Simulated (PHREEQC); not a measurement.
0.28 mol of Pyrite (FeS2) reacts with 1 kg of water at 25 °C by the database's rate law, with log area 0.1 (m² per mol), exponents 0.67, 0.5 (O2) and -0.11 (H+). Oxygen is held at 0.21 atm. CO2 from the air is kept out. No other solid was allowed to form.

Model: ion-association model, phreeqc.dat, run in PHREEQC.

**Question.** Predict pH at time (s) = 1890, 7540, 11900, 18900.

**Answer.** 
```
time (s)    pH
--------  ----
1890      5.97
7540      5.44
11900     5.26
18900     5.08
```

Along this series the solution becomes supersaturated in solids that the run did not let form, among them Fe(OH)3(a). Complexes and solids missing from the database can't appear.
